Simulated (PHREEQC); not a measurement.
0.028 g of hydrous ferric oxide (600 m²/g; 0.2 weak and 0.005 strong sites per Fe, Dzombak-Morel constants, diffuse double layer) in 1 kg of water with 0.1 mol/kgw of an inert sodium salt and 1.2e-07 mol CdCl2, at 25 °C; the pH is set by adding NaOH or the inert anion's acid. Oxygen is held at 0.21 atm. No CO2 enters from the air. No solid was allowed to form.

Model: ion-association model, wateq4f.dat, run in PHREEQC.

| pH | Cd sorbed (%) | surface charge σ (C/m²) | surface potential ψ (mV) |
|---|---|---|---|
| 3 | 0.0 | 0.363 | 153 |
| 3.5 | 0.0 | 0.350 | 151 |
| 4 | 0.0 | 0.321 | 147 |
| 4.5 | 0.0 | 0.272 | 138 |
| 5 | 0.0 | 0.215 | 126 |
| 5.5 | (withheld) | 0.159 | 111 |
| 6 | 2.9 | 0.111 | (withheld) |
| 6.5 | 17.9 | 0.074 | 74 |
| 7 | 61.8 | 0.045 | 53 |
| 7.5 | 92.6 | (withheld) | 30 |
| 8 | 99.0 | 0.004 | (withheld) |
| 8.5 | (withheld) | (withheld) | (withheld) |
| 9 | 100.0 | -0.034 | -42 |

### Question
Fill in the missing entries.

### Answer

- 5.5, Cd sorbed (%): 0.4
- 6, surface potential ψ (mV): 93
- 7.5, surface charge σ (C/m²): 0.023
- 8, surface potential ψ (mV): 6
- 8.5, Cd sorbed (%): 99.9
- 8.5, surface charge σ (C/m²): -0.014
- 8.5, surface potential ψ (mV): -19

The oxide is taken as insoluble; below pH 4 it would dissolve.
